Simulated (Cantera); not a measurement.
Predominance diagram of Fe at 1725 K against the partial pressures of O2 and SO2 (log10, bar). Cantera with NASA thermochemical tables; ideal gases at 1 bar, condensed phases pure. Candidates: Fe(δ), FeO(l), FeS(l), Fe2O3(s), Fe3O4(s). Only these pure phases compete in this equilibrium. FeO, FeS: taken at fixed stoichiometry.

### Question
Which phase is stable at these pairs, and which metal-bearing vapour leads over it? (-7.3, -2); (-9.3, -3); (-4, -8); (-9.3, -2); (-3.3, -3); (-2.7, -6); (-8, -2)

### Answer
| log p(O2) | log p(SO2) | phase | chief vapour | log p (bar) |
|---|---|---|---|---|
| -7.3 | -2 | FeO(l) | Fe | -6.3 |
| -9.3 | -3 | FeS(l) | Fe | -6.0 |
| -4 | -8 | Fe3O4(s) | FeO | -7.6 |
| -9.3 | -2 | FeS(l) | Fe | -7.0 |
| -3.3 | -3 | Fe3O4(s) | FeO | -7.7 |
| -2.7 | -6 | Fe3O4(s) | FeO | -7.8 |
| -8 | -2 | FeO(l) | Fe | -5.9 |
